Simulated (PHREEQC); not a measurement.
Predominance of Fe at 10 °C: total Fe 3e-05 mol/kgw, in an inert sodium salt; pH is set by adding NaOH or an inert acid, and the ionic strength runs from 0.010 to 0.14 mol/kgw over the map. No CO2 enters from the air. The second axis is log10 of total F in mol/kgw; Fe is present as Fe(3), under 0.21 atm of O2. Solids allowed: Hematite. Others were left out.  Each point names the form that holds most of the Fe.

Model: ion-association model, wateq4f.dat, run in PHREEQC.

```
log total F | pH from 1 to 13 in steps of 0.75
  -2.6 | C  D  D  A  A  A  A  A  A  A  A  A  A  A  A  A  A
  -3.1 | C  C  A  A  A  A  A  A  A  A  A  A  A  A  A  A  A
  -3.6 | C  A  A  A  A  A  A  A  A  A  A  A  A  A  A  A  A
  -4.1 | B  A  A  A  A  A  A  A  A  A  A  A  A  A  A  A  A
  -4.6 | B  A  A  A  A  A  A  A  A  A  A  A  A  A  A  A  A
  -5.1 | B  A  A  A  A  A  A  A  A  A  A  A  A  A  A  A  A
  -5.6 | B  A  A  A  A  A  A  A  A  A  A  A  A  A  A  A  A
  -6.1 | B  A  A  A  A  A  A  A  A  A  A  A  A  A  A  A  A
  -6.6 | B  A  A  A  A  A  A  A  A  A  A  A  A  A  A  A  A
  -7.1 | B  A  A  A  A  A  A  A  A  A  A  A  A  A  A  A  A
  -7.6 | B  A  A  A  A  A  A  A  A  A  A  A  A  A  A  A  A
  -8.1 | B  A  A  A  A  A  A  A  A  A  A  A  A  A  A  A  A
  -8.6 | B  A  A  A  A  A  A  A  A  A  A  A  A  A  A  A  A
```

Key: A = Hematite (solid), B = Fe+3, C = FeF+2, D = FeF2+.

Phases and species missing from the database can't appear, and slow reactions may keep a real system off this map. Away from 25 °C the constants follow the database's enthalpies or fits; those with neither stay at their 25 °C values. Fluoro complexes past AlF4- and FeF3 are missing from the database.
